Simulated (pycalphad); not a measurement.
CALPHAD calculation (pycalphad, COST 507 light-alloy database (1999)), 1 atm. The data set is of 1999 and partly superseded. Kinetics are ignored, which matters at the lower temperatures.

Molar enthalpy of Al-0.1917Si-24.18Mn (wt.%) in equilibrium (SER reference):

| T (K) | H (kJ/mol) | phases |
|---|---|---|
| 1850 | 52.23 | LIQUID |
| 1775 | 49.69 | LIQUID |
| 1700 | 47.14 | LIQUID |
| 1625 | 44.59 | LIQUID |
| 1550 | 42.05 | LIQUID |
| 1475 | 39.51 | LIQUID |
| 1400 | 36.98 | LIQUID |
| 1325 | 34.47 | LIQUID |
| 1250 | 31.97 | LIQUID |
| 1225 | 31.14 | LIQUID |
| 1175 | 23.83 | LIQUID + AL4MN |
| 1100 | 16.47 | AL4MN + LIQUID |
| 1025 | 12.56 | AL4MN + LIQUID + ALMNSI_BETA |
| 950 | 3.17 | AL6MN + LIQUID + ALMNSI_BETA |
| 925 | 1.25 | AL6MN + FCC_A1 + ALMNSI_ALPHA |
| 900 | 0.39 | AL6MN + FCC_A1 + ALMNSI_ALPHA |
| 875 | -0.45 | AL6MN + FCC_A1 + ALMNSI_ALPHA |
| 800 | -2.90 | AL6MN + AL12MN + ALMNSI_ALPHA |
| 725 | -5.22 | AL6MN + AL12MN + ALMNSI_ALPHA |
| 650 | -7.46 | AL6MN + AL12MN + ALMNSI_ALPHA |
| 575 | -9.62 | AL6MN + AL12MN + ALMNSI_ALPHA |
| 500 | -11.72 | AL6MN + AL12MN + ALMNSI_ALPHA |

Cooling from 1225 K to 925 K, across the freezing range, releases 29.9 kJ/mol, or 972 J/g. The slope is 33 J/(mol K) in the liquid and 34 J/(mol K) just below the solidus, where it includes any heat of precipitation. Liquidus 1201 K, solidus 927 K. Changes were sought between steps of 25 K, so a narrower field can be missed.

Database names, with the compositions (at.%) that they take in these runs: AL4MN: Al 80 Mn 20; ALMNSI_BETA: Al 72 Mn 23 Si 4; AL6MN: Al 86 Mn 14; ALMNSI_ALPHA: Al 75-78 Mn 17 Si 4-8; AL12MN: Al 92 Mn 8. FCC_A1 is fcc.
